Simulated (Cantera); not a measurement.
Feed: 1 mol SiCl4, a varied amount of C2H2, 230 mol H2, at 1.33 mbar.

These are equilibrium values from Cantera (NASA tables, ideal gas, pure condensed phases), not measurements of a reactor. Candidate condensed phases: C, C6H6, C7H8, C8H18, Si, SiC; 109 gas species. Mutual solubility and eutectic melting of coexisting phases are not modelled. The tables' values for SiCl3 are old estimates. Equilibrium is a limit: real reactors are often held back by kinetics, nucleation or transport.

Q: What condenses at these points (T in K, n(C2H2) in mol): (1623, 1.1); (2323, 0.037); (1923, 0.39); (1423, 0.072); (1823, 0.026); (1523, 0.28); (2523, 0.55); (2223, 1.1)?

A: 
```csv
T (K),n(C2H2) in mol,condensed phases,Si condensed (%)
1623,1.1,C + SiC,99.7
2323,0.037,gas only,0.0
1923,0.39,SiC,71.9
1423,0.072,Si + SiC,82.3
1823,0.026,SiC,4.3
1523,0.28,Si + SiC,80.7
2523,0.55,gas only,0.0
2223,1.1,C,0.0
```
